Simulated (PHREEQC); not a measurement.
PHREEQC input (ion-association model, wateq4f.dat):

```
SOLUTION 1
  temp 27
  units mol/kgw
  pH 7 charge
  F 0.001178
  K 7.8e-05
END
```

Output:

```
Initial solution 1.

-----------------------------Solution composition------------------------------

	Elements           Molality       Moles

	F                 1.178e-03   1.178e-03
	K                 7.800e-05   7.800e-05

----------------------------Description of solution----------------------------

                                       pH  =   3.260      Charge balance
                                       pe  =   4.000
                        Activity of water  =   1.000
                 Ionic strength (mol/kgw)  =   6.429e-04
                       Mass of water (kg)  =   1.000e+00
                 Total alkalinity (eq/kg)  =  -1.100e-03
                       Temperature (°C)  =  27.00
                  Electrical balance (eq)  =   1.363e-16
 Percent error, 100*(Cat-|An|)/(Cat+|An|)  =   0.00
                               Iterations  =   7
                                  Total H  = 1.110135e+02
                                  Total O  = 5.550622e+01

----------------------------Distribution of species----------------------------

                                               Log       Log       Log    mole V
   Species          Molality    Activity  Molality  Activity     Gamma  cm³/mol

   H+              5.649e-04   5.494e-04    -3.248    -3.260    -0.012      0.00
   OH-             2.179e-11   2.116e-11   -10.662   -10.674    -0.013     (0)
   H2O             5.551e+01   1.000e+00     1.744    -0.000     0.000     18.08
F             1.178e-03
   F-              6.416e-04   6.232e-04    -3.193    -3.205    -0.013     (0)
   HF              5.324e-04   5.325e-04    -3.274    -3.274     0.000     (0)
   HF2-            1.331e-06   1.293e-06    -5.876    -5.889    -0.013     (0)
   H2F2            6.872e-07   6.873e-07    -6.163    -6.163     0.000     (0)
H(0)          4.190e-18
   H2              2.095e-18   2.095e-18   -17.679   -17.679     0.000     (0)
K             7.800e-05
   K+              7.800e-05   7.577e-05    -4.108    -4.121    -0.013     (0)
O(0)          0.000e+00
   O2              0.000e+00   0.000e+00   -56.381   -56.381     0.000     (0)

------------------------------Saturation indices-------------------------------

  Phase               SI** log IAP   log K(300 K,   1 atm)

  H2(g)           -14.52    -17.68   -3.16  H2
  H2O(g)           -1.46     -0.00    1.46  H2O
  O2(g)           -53.47    -56.38   -2.91  O2

**For a gas, SI = log10(fugacity). Fugacity = pressure * phi / 1 atm.
  For ideal gases, phi = 1.
```

No solid was allowed to form. Rows of some solids may be left out of the saturation table. The pe isn't typed and stays at its default of 4, so the indices of metals, sulfur and redox gases mean little.
